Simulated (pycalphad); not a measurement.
CALPHAD calculation (pycalphad, COST 507 light-alloy database (1999)), 1 atm. The database dates from 1999; later assessments differ in places, in temperatures and in the compounds included. Amounts are mole fractions of atoms.

Problem. Give the equilibrium state of Si-49.9V (at.%) at 1457 °C.

Solution. 
```
T = 1730.00 K, P = 101325 Pa, N = 1 mol of atoms
G = -125621 J/mol, H = -8207 J/mol, S = 67.87 J/(mol K)  (SER reference)
chemical potentials (J/mol): Si -93149, V -158222
phase             fraction      x(Si)       x(V)
SI5V6               0.7810     0.4545     0.5455
SI2V                0.2190     0.6667     0.3333
```

Problem. Give the equilibrium state of Si-49.9V (at.%) at 1017 °C.

Solution. SI3V5, fraction 0.568, with 62.5 V at.%; SI2V, fraction 0.432, with 33.3 V at.%.

Database names, with the compositions (at.%) that they take in these runs: SI3V5: V 62 Si 38; SI5V6: V 55 Si 45; SI2V: Si 67 V 33.
